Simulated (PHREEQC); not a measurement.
## Spent oxide etchant (model solution)

Dissolve 0.0026 mol HF and 0.0026 mol (NH4)2SiF6 per kg of water at 25 °C. Closed to the air; pH follows from the charge balance.

Model: ion-association model, wateq4f.dat, run in PHREEQC.

Give the saturation index SI = log(IAP/K) of Quartz (SiO2), SiO2(a) (SiO2), Chalcedony (SiO2), before anything precipitates. Which could form?

Quartz +0.20; SiO2(a) -1.07; Chalcedony -0.23. Supersaturated: Quartz. (pH 2.98.)

SiF6-2 is the database's only silicon fluoride.

A positive SI says that a solid can form, not how fast.
